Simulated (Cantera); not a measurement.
A perfectly stirred reactor is fed with 3.90 % C2H6, 22.4 % O2, 73.7 % N2, equivalence ratio 0.61, at 500000 Pa; it is adiabatic with a 675 K inlet, and is followed from long to short residence time, starting on the burning branch (τ in s: 0.13, 0.057, 0.025, 0.011, 0.0048, 0.0021, 0.00093, 0.00041, 0.00018, 7.9e-05, 3.5e-05, 1.5e-05, 6.7e-06).

Model: GRI-Mech 3.0 (53 species, 325 reactions), integrated in Cantera.

One state of this run: T (K) = 1974; x C2H6 = 4.96e-5; x O2 = 0.0903; x NO = 2.21e-5; x O = 0.00255; x HO2 = 3.70e-5; x H2 = 0.00188. x: mole fraction; the columns are a selection and need not sum to one.

Problem. Which value of τ (s) does it belong to?
(A) 7.9e-5
(B) 0.0048
(C) 0.13
(D) 0.057

Solution. A, 7.9e-5
